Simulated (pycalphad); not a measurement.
CALPHAD calculation (pycalphad, COST 507 light-alloy database (1999)), 1 atm. These are 1990s assessments: newer ones move some temperatures and phases.

Question: Which phases does Al-33 at.% Cr hold at 544 °C, with what compositions and amounts?

Answer: AL9CR4_L with 30.8 at.% Cr and AL8CR5_L with 38.5 at.% Cr. The lever rule gives (33 − 30.8)/(38.5 − 30.8) = 0.29 of AL8CR5_L and 0.71 of AL9CR4_L.

Question: Which phases does Al-49 at.% Cr hold at 1114 °C, with what compositions and amounts?

Answer: AL8CR5_L with 38.5 at.% Cr and BCC_A2 with 57.6 at.% Cr. The lever rule gives (49 − 38.5)/(57.6 − 38.5) = 0.55 of BCC_A2 and 0.45 of AL8CR5_L.

Question: Which phases does Al-3 at.% Cr hold at 259 °C, with what compositions and amounts?

Answer: FCC_A1 with <0.01 at.% Cr and AL13CR2 with 13.3 at.% Cr. The lever rule gives (3 − 0.0)/(13.3 − 0.0) = 0.22 of AL13CR2 and 0.78 of FCC_A1.

Question: Which phases does Al-7 at.% Cr hold at 290 °C, with what compositions and amounts?

Answer: FCC_A1 with 0.01 at.% Cr and AL13CR2 with 13.3 at.% Cr. The lever rule gives (7 − 0.0)/(13.3 − 0.0) = 0.52 of AL13CR2 and 0.48 of FCC_A1.

Database names, with the compositions (at.%) that they take in these runs: AL8CR5_L: Al 62 Cr 38; AL9CR4_L: Al 69 Cr 31; AL13CR2: Al 87 Cr 13. FCC_A1 is fcc; BCC_A2 is bcc.
